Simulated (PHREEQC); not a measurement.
NaOH is added in steps, without added water, to 1 kg of water holding 0.0018 mol/kgw Cu(NO3)2, 0.23 mol/kgw H2SO4 and 0.00054 mol/kgw NaCl, at 85 °C. Oxygen alone is held at its pressure in air (log pO2 = -0.68). CO2 from the air is kept out. Only these solids could form: Tenorite, Brochantite, Antlerite, Atacamite, Cu2(OH)3NO3, Halite, Mirabilite, Chalcanthite.

Base run: PHREEQC, ion-association model, wateq4f.dat. Each further column changes one thing. The table gives NaSO4- (mol/kgw).

```csv
NaOH added (mol),base,temperature from 85 to 5 °C,Cu(NO3)2 left out,H2SO4 from 0.23 to 0.345 mol/kgw,no solid may form
0,6.59e-6,?,6.61e-6,6.61e-6,6.59e-6
0.0735,0.00124,?,0.00125,0.00111,0.00124
0.147,0.00379,0.00885,0.00381,0.00286,0.00379
0.2205,0.00994,0.0163,0.0100,?,0.00994
0.2695,0.0178,?,0.0180,0.00926,0.0178
0.343,0.0352,0.0351,0.0354,0.0182,0.0352
0.4165,0.0566,?,0.0569,0.0333,0.0566
0.49,0.0734,?,0.0734,?,0.0734
```

Q: Some entries are withheld; supply them.

A: 
- 0, temperature from 85 to 5 °C: 2.23e-5
- 0.0735, temperature from 85 to 5 °C: 0.00365
- 0.2205, H2SO4 from 0.23 to 0.345 mol/kgw: 0.00588
- 0.2695, temperature from 85 to 5 °C: 0.0228
- 0.4165, temperature from 85 to 5 °C: 0.0504
- 0.49, temperature from 85 to 5 °C: 0.0634
- 0.49, H2SO4 from 0.23 to 0.345 mol/kgw: 0.0538

Away from 25 °C the constants follow the database's enthalpies or fits; those with neither stay at their 25 °C values. The database's constant for dissolved Cu(OH)2 is higher than later reviews accept. In at least one series the solution becomes supersaturated in solids that the run did not let form, among them Tenorite, Brochantite, Antlerite, Atacamite, Cu2(OH)3NO3. Solids allowed in the column 'Cu(NO3)2 left out': Halite, Mirabilite.
